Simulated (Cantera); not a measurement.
A Cantera script and what it prints.

```python
import numpy as np
import cantera as ct

gas_names = [...]  # 123 gases of nasa_gas.yaml made of C, H, O, Si
cond_names = """
    C(gr) C6H6(L) C7H8(L) C8H18(L),n-octa H2O(s) H2O(L) Si(cr) Si(L) SiC(b) SiO2(Lqz) SiO2(hqz) SiO2(L)
""".split()


# ... load() reads the species with a 1 bar reference pressure and builds the phases ...
atoms = {
    'TEOS': {'Si': 1, 'C': 8, 'H': 20, 'O': 4},
    'O2': {'O': 2},
}
top_T = {'C(gr)': 4500, 'SiC(b)': 3050}  # K; cautious upper limits of use, not melting points


# ... equilibrate(T, P, feed) seeds the gas with the atoms and calls Mixture.equilibrate('TP', solver="vcs", rtol=1e-11, max_steps=5000) ...
results = []
P = 1000  # Pa
for T in [523, 673, 823, 973, 1123, 1273, 1423, 1573, 1723, 1873]:
    for m in [1.9, 4, 6.1, 8.2, 10, 12, 15, 17, 19]:
        feed = {'TEOS': 1, 'O2': m}  # mol
        mix = equilibrate(T, P, feed)
        results.append((T, P, feed, dict(zip(mix.species_names, mix.species_moles))))

for T, P, feed, n in results:
    print(f"{T:7g} {feed['O2']:10.4g}  " + (" + ".join(c for c in cond_names if n.get(c, 0) > 1e-12) or "gas only"))
```

It prints:

```
    523        1.9  C(gr) + SiO2(Lqz)
    523          4  C(gr) + SiO2(Lqz)
    523        6.1  C(gr) + SiO2(Lqz)
    523        8.2  C(gr) + SiO2(Lqz)
    523         10  C(gr) + SiO2(Lqz)
    523         12  SiO2(Lqz)
    523         15  SiO2(Lqz)
    523         17  SiO2(Lqz)
    523         19  SiO2(Lqz)
    673        1.9  C(gr) + SiO2(Lqz)
    673          4  C(gr) + SiO2(Lqz)
    673        6.1  C(gr) + SiO2(Lqz)
    673        8.2  SiO2(Lqz)
    673         10  SiO2(Lqz)
    673         12  SiO2(Lqz)
    673         15  SiO2(Lqz)
    673         17  SiO2(Lqz)
    673         19  SiO2(Lqz)
    823        1.9  C(gr) + SiO2(Lqz)
    823          4  SiO2(Lqz)
    823        6.1  SiO2(Lqz)
    823        8.2  SiO2(Lqz)
    823         10  SiO2(Lqz)
    823         12  SiO2(Lqz)
    823         15  SiO2(Lqz)
    823         17  SiO2(Lqz)
    823         19  SiO2(Lqz)
    973        1.9  C(gr) + SiO2(hqz)
    973          4  SiO2(hqz)
    973        6.1  SiO2(hqz)
    973        8.2  SiO2(hqz)
    973         10  SiO2(hqz)
    973         12  SiO2(hqz)
    973         15  SiO2(hqz)
    973         17  SiO2(hqz)
    973         19  SiO2(hqz)
   1123        1.9  C(gr) + SiO2(hqz)
   1123          4  SiO2(hqz)
   1123        6.1  SiO2(hqz)
   1123        8.2  SiO2(hqz)
   1123         10  SiO2(hqz)
   1123         12  SiO2(hqz)
   1123         15  SiO2(hqz)
   1123         17  SiO2(hqz)
   1123         19  SiO2(hqz)
   1273        1.9  C(gr) + SiO2(hqz)
   1273          4  SiO2(hqz)
   1273        6.1  SiO2(hqz)
   1273        8.2  SiO2(hqz)
   1273         10  SiO2(hqz)
   1273         12  SiO2(hqz)
   1273         15  SiO2(hqz)
   1273         17  SiO2(hqz)
   1273         19  SiO2(hqz)
   1423        1.9  SiC(b) + SiO2(hqz)
   1423          4  SiO2(hqz)
   1423        6.1  SiO2(hqz)
   1423        8.2  SiO2(hqz)
   1423         10  SiO2(hqz)
   1423         12  SiO2(hqz)
   1423         15  SiO2(hqz)
   1423         17  SiO2(hqz)
   1423         19  SiO2(hqz)
   1573        1.9  SiC(b)
   1573          4  SiO2(hqz)
   1573        6.1  SiO2(hqz)
   1573        8.2  SiO2(hqz)
   1573         10  SiO2(hqz)
   1573         12  SiO2(hqz)
   1573         15  SiO2(hqz)
   1573         17  SiO2(hqz)
   1573         19  SiO2(hqz)
   1723        1.9  SiC(b)
   1723          4  SiO2(L)
   1723        6.1  SiO2(L)
   1723        8.2  SiO2(L)
   1723         10  SiO2(L)
   1723         12  SiO2(L)
   1723         15  SiO2(L)
   1723         17  SiO2(L)
   1723         19  SiO2(L)
   1873        1.9  SiC(b)
   1873          4  SiO2(L)
   1873        6.1  SiO2(L)
   1873        8.2  SiO2(L)
   1873         10  SiO2(L)
   1873         12  SiO2(L)
   1873         15  SiO2(L)
   1873         17  SiO2(L)
   1873         19  SiO2(L)
```

Equilibrium computed with Cantera from the NASA thermochemical tables; the gas is ideal and each condensed phase is pure. The feed counts by its element totals alone. Mutual solubility and eutectic melting of coexisting phases are not modelled. The tables hold silica as quartz up to 1696 K and as liquid above; real silica turns to tridymite and cristobalite and melts near 1996 K.
